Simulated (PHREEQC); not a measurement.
Part of a PHREEQC output (ion-association model, phreeqc.dat) (species under 1e-09 mol/kgw left out):

```
Initial solution 1.

-----------------------------Solution composition------------------------------

	Elements           Molality       Moles

	Br                6.900e-05   6.900e-05
	Cl                3.200e-03   3.200e-03
	K                 6.900e-05   6.900e-05
	Pb                1.600e-03   1.600e-03

----------------------------Description of solution----------------------------

                                       pH  =   5.323      Charge balance
                                       pe  =   4.000
    Specific Conductance (µS/cm,  20°C)  = 376
                        Density (g/cm³)  =   0.99862
                               Volume (L)  =   1.00184
                        Activity of water  =   1.000
                 Ionic strength (mol/kgw)  =   4.617e-03
                       Mass of water (kg)  =   1.000e+00
                 Total alkalinity (eq/kg)  =   1.019e-17
                       Temperature (°C)  =  20.00
                  Electrical balance (eq)  =   3.508e-16
 Percent error, 100*(Cat-|An|)/(Cat+|An|)  =   0.00
                               Iterations  =   7
                                  Total H  = 1.110124e+02
                                  Total O  = 5.550622e+01

----------------------------Distribution of species----------------------------

                                               Log       Log       Log    mole V
   Species          Molality    Activity  Molality  Activity     Gamma  cm³/mol

   H+              5.074e-06   4.751e-06    -5.295    -5.323    -0.029      0.00
   OH-             1.551e-09   1.441e-09    -8.810    -8.841    -0.032     -4.29
   H2O             5.551e+01   9.999e-01     1.744    -0.000     0.000     18.05
Br            6.900e-05
   Br-             6.512e-05   6.046e-05    -4.186    -4.218    -0.032     24.34
   PbBr+           3.879e-06   3.608e-06    -5.411    -5.443    -0.031     (0)
Cl            3.200e-03
   Cl-             3.080e-03   2.863e-03    -2.511    -2.543    -0.032     17.94
   PbCl+           1.189e-04   1.106e-04    -3.925    -3.956    -0.031      7.78
   PbCl2           5.514e-07   5.520e-07    -6.259    -6.258     0.000     34.54
   PbCl3-          1.308e-09   1.217e-09    -8.883    -8.915    -0.031     65.33
K             6.900e-05
   K+              6.900e-05   6.413e-05    -4.161    -4.193    -0.032      8.87
Pb            1.600e-03
   Pb+2            1.471e-03   1.101e-03    -2.832    -2.958    -0.126    -15.38
   PbCl+           1.189e-04   1.106e-04    -3.925    -3.956    -0.031      7.78
   PbOH+           4.858e-06   4.519e-06    -5.314    -5.345    -0.031     (0)
   PbBr+           3.879e-06   3.608e-06    -5.411    -5.443    -0.031     (0)
   PbCl2           5.514e-07   5.520e-07    -6.259    -6.258     0.000     34.54
   Pb2OH+3         2.138e-07   1.114e-07    -6.670    -6.953    -0.283     (0)
   PbCl3-          1.308e-09   1.217e-09    -8.883    -8.915    -0.031     65.33

------------------------------Saturation indices-------------------------------

  Phase               SI** log IAP   log K(293 K,   1 atm)

  H2(g)           -18.69    -21.77   -3.09  H2
  H2O(g)           -1.63     -0.00    1.63  H2O
  O2(g)           -47.62    -50.47   -2.85  O2
  Pb(OH)2          -0.64      7.69    8.32  Pb(OH)2
  Sylvite          -7.61     -6.74    0.87  KCl

**For a gas, SI = log10(fugacity). Fugacity = pressure * phi / 1 atm.
  For ideal gases, phi = 1.
```

**Question.** What share of the Pb does its main species hold, and what mean charge does dissolved Pb carry?

**Answer.** Pb+2 holds 92 % of the Pb; over all its species the charge per Pb is 1.92.

No solid was allowed to form. Rows of some solids may be left out of the saturation table. The pe isn't typed and stays at its default of 4, so the indices of metals, sulfur and redox gases mean little. The printed conductance leaves out ions that have no diffusion coefficient in the database.
